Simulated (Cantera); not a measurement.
Input (Python, Cantera) and output of one run.

```python
import numpy as np
import cantera as ct

gas_names = """
    O2 N2O
""".split()
cond_names = """
    CrN(s) Cr(cr) Cr(L)
""".split()


# ... load() reads the species with a 1 bar reference pressure and builds the phases ...
species = {s.name: s for s in load("nasa_gas.yaml", gas_names) + load("nasa_condensed.yaml", cond_names)}
# Each term lists the table entries of one substance; the one whose range holds T is used.
reactions = {
    '4 CrN + O2(g) = 2 N2O(g) + 4 Cr':
        [(-4, ['CrN(s)']), (-1, ['O2']), (2, ['N2O']), (4, ['Cr(cr)', 'Cr(L)'])],
}


def pick(names, T):
    return next(species[n] for n in names if species[n].thermo.min_temp <= T <= species[n].thermo.max_temp)


results = []
for label, terms in reactions.items():
    print(label)
    print("     T/K   dH/kJ  dS/(J/K)   dG/kJ   log10 K")
    for T in [1125, 1225, 1325, 1425, 1525, 1625, 1725]:
        used = [(nu, pick(names, T)) for nu, names in terms]
        dH = sum(nu * s.thermo.h(T) for nu, s in used) / 1e6
        dS = sum(nu * s.thermo.s(T) for nu, s in used) / 1e3
        dG = dH - T * dS / 1e3
        logK = -dG * 1e6 / (ct.gas_constant * T * np.log(10))
        results.append((label, T, dH, dS, dG, logK, [s.name for _, s in used]))
        print(f"{T:8g} {dH:8.1f} {dS:8.1f} {dG:8.1f} {logK:8.2f}")
```

Output:

```
4 CrN + O2(g) = 2 N2O(g) + 4 Cr
     T/K   dH/kJ  dS/(J/K)   dG/kJ   log10 K
    1125    613.2    142.5    452.8   -21.03
    1225    613.2    142.6    438.6   -18.70
    1325    613.9    143.1    424.3   -16.73
    1425    615.1    144.0    410.0   -15.03
    1525    617.0    145.3    395.5   -13.55
    1625    619.6    146.9    380.9   -12.24
    1725    622.9    148.8    366.1   -11.09
```

Source: NASA polynomial tables (part measured, part estimated), evaluated in Cantera. Condensed species are held in their standard states even where they would react or evaporate.
